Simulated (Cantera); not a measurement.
Charge: 1 mol Si, 7.1 mol HBr, at 100000 Pa.

These are equilibrium values from Cantera (NASA tables, ideal gas, pure condensed phases), not measurements of a reactor. Candidate condensed phases: Br2, Si; 19 gas species. The tables' values for SiBr3 are old estimates; treat these amounts as uncertain. Equilibrium is a limit: real reactors are often held back by kinetics, nucleation or transport. All values below are at 1125 °C.

Base state: HBr 0.525, H2 0.312, SiBr4 0.147, SiBr2 0.00614, SiBr3 0.00572, SiHBr3 0.00379, Br 0.000675, SiH2Br2 4.69e-5 (mole fractions); condensed: gas only.

Q: What changes in the equilibrium state with this change: pressure from 100000 Pa to 7.40 Pa?

A: 
```
species    before     after
-------  --------  --------
HBr         0.525     0.568
H2          0.312     0.189
SiBr2     0.00614     0.131
SiBr4       0.147  0.000450
Br       0.000675     0.109
SiBr      1.97e-8   3.51e-5
SiH2Br2   4.69e-5   4.49e-8
```
The tables' values for SiBr3, SiBr are old estimates; treat these amounts as uncertain.
